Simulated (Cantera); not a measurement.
A perfectly stirred reactor is fed with 0.226 % CH₂O, 0.546 % O₂, 94.1 % N₂, 5.17 % CH₄, equivalence ratio 19, at 1000000 Pa; it is held at 1525 K, and followed from long to short residence time.

Cantera simulation using GRI-Mech 3.0 (53 species, 325 reactions); the numbers are that mechanism's predictions, not measurements. GRI-Mech 3.0 stops at C3 and has no aromatics, soot or wall deposition, so with more carbon than oxygen in the feed, carbon stays in small species such as C2H2 where larger ones or solid carbon would form.

x: mole fraction; the columns are a selection and need not sum to one.

```json
[
 {"τ (s)": "0.42", "x CH₂O": "2.36e-6", "x O₂": "8.07e-5", "x HO₂": "1.66e-8", "x CO₂": "0.000316", "x H₂O₂": "4.88e-10"},
 {"τ (s)": "0.18", "x CH₂O": "6.02e-6", "x O₂": "0.000214", "x HO₂": "3.60e-8", "x CO₂": "0.000327", "x H₂O₂": "1.05e-9"},
 {"τ (s)": "0.078", "x CH₂O": "1.48e-5", "x O₂": "0.000523", "x HO₂": "7.22e-8", "x CO₂": "0.000303", "x H₂O₂": "2.09e-9"},
 {"τ (s)": "0.033", "x CH₂O": "[?]", "x O₂": "[?]", "x HO₂": "[?]", "x CO₂": "[?]", "x H₂O₂": "[?]"},
 {"τ (s)": "0.014", "x CH₂O": "8.11e-5", "x O₂": "0.00224", "x HO₂": "2.41e-7", "x CO₂": "0.000174", "x H₂O₂": "7.10e-9"},
 {"τ (s)": "0.0062", "x CH₂O": "0.000170", "x O₂": "0.00354", "x HO₂": "3.96e-7", "x CO₂": "9.24e-5", "x H₂O₂": "1.21e-8"},
 {"τ (s)": "0.0027", "x CH₂O": "[?]", "x O₂": "[?]", "x HO₂": "[?]", "x CO₂": "[?]", "x H₂O₂": "[?]"},
 {"τ (s)": "0.0011", "x CH₂O": "0.000712", "x O₂": "0.00499", "x HO₂": "1.14e-6", "x CO₂": "1.59e-5", "x H₂O₂": "4.38e-8"},
 {"τ (s)": "0.00049", "x CH₂O": "0.00115", "x O₂": "0.00519", "x HO₂": "1.75e-6", "x CO₂": "7.00e-6", "x H₂O₂": "7.81e-8"}
]
```

Q: Some entries are withheld; supply them.

A: 
- 0.033, x CH₂O: 3.57e-5
- 0.033, x O₂: 0.00117
- 0.033, x HO₂: 1.36e-7
- 0.033, x CO₂: 0.000251
- 0.033, x H₂O₂: 3.95e-9
- 0.0027, x CH₂O: 0.000354
- 0.0027, x O₂: 0.00453
- 0.0027, x HO₂: 6.50e-7
- 0.0027, x CO₂: 3.83e-5
- 0.0027, x H₂O₂: 2.16e-8
